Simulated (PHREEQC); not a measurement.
Acid mine or pickling water: an equilibrium model

Synthetic water in mg/L, 25 °C, pH 2.51, pe 12.4:

```
constituent                 mg/L
-----------------------  -------
Na                           164
K                        0.00194
Ca                          57.2
Mg                          4.92
Cl                           134
S(6) as SO4                  904
Zn                          11.1
O(0) (dissolved oxygen)   0.0945
```

Valence states are taken as typed.

Computed with PHREEQC (ion-association model, wateq4f.dat).

Task: Give the saturation index SI = log(IAP/K) of Mirabilite (Na2SO4:10H2O), Gypsum (CaSO4:2H2O), Goslarite (ZnSO4:7H2O), Epsomite (MgSO4:7H2O), before anything precipitates. Which could form?

Result: Mirabilite -5.72; Gypsum -1.07; Goslarite -4.65; Epsomite -4.38. All of them are undersaturated. (pH 2.51.)

A positive SI says that a solid can form, not how fast.
